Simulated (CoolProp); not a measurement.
A single-stage vapour-compression cycle with the fluid: evaporating at 265.15 K (dew point), condensing at 313.15 K (bubble point), superheat 2 K, subcooling 2 K, compressor efficiency 0.65, no pressure losses. The same conditions are run with several fluids, on thermodynamics alone (safety and materials aside).

Model: reference Helmholtz-energy equation of state of each fluid (R1123: Akasaka 2020; R152A: Outcalt 1996; R1234yf: Lemmon 2022; R141b: Lemmon 2006; isobutene: Lemmon 2005; R113: Marx 1992), in CoolProp.

```
fluid      cooling COP  pressure ratio  discharge temperature (K)  refrigerating effect (kJ/kg)  volumetric capacity (kJ/m³)
---------  -----------  --------------  -------------------------  ----------------------------  ---------------------------
R1123             2.39            3.55                      340.4                           108                         4030
R152A                …            4.64                      352.4                           236                         1470
R1234yf           2.68               …                      324.4                           108                            …
R141b             3.13               …                      348.5                           190                          195
isobutene         2.98            4.82                      333.9                           288                          739
R113                 …            7.77                          …                           120                            …
```

Task: What belongs in the gaps?

Result: 
- R152A, cooling COP: 2.96
- R1234yf, pressure ratio: 4.27
- R1234yf, volumetric capacity (kJ/m³): 1440
- R141b, pressure ratio: 6.90
- R113, cooling COP: 3.04
- R113, discharge temperature (K): 329.9
- R113, volumetric capacity (kJ/m³): 103
